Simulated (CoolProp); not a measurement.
A single-stage vapour-compression cycle with R1234ze(E): evaporating at 304.15 K (dew point), condensing at 370.15 K (bubble point), superheat 10 K, subcooling 2 K, compressor efficiency 0.9, no pressure losses. Each further row changes one setting.

Computed with CoolProp (reference Helmholtz-energy equation of state, Thol 2016).

```csv
case,cooling COP,pressure ratio,discharge temperature (K),refrigerating effect (kJ/kg),volumetric capacity (kJ/m³)
as stated,2.12,4.79,380.4,70.1,2090
evaporating temperature 309.15 K,2.45,4.15,380.5,73.4,2520
condensing temperature 365.15 K,2.56,___,375.0,79.7,2370
subcooling 7 K,2.44,4.79,380.4,80.5,2400
superheat 20 K,2.28,4.79,___,80.1,2270
compressor efficiency 0.8,1.89,4.79,___,70.1,2090
```

Q: Fill in the missing entries.

A: 
- condensing temperature 365.15 K, pressure ratio: 4.33
- superheat 20 K, discharge temperature (K): 388.2
- compressor efficiency 0.8, discharge temperature (K): 382.9
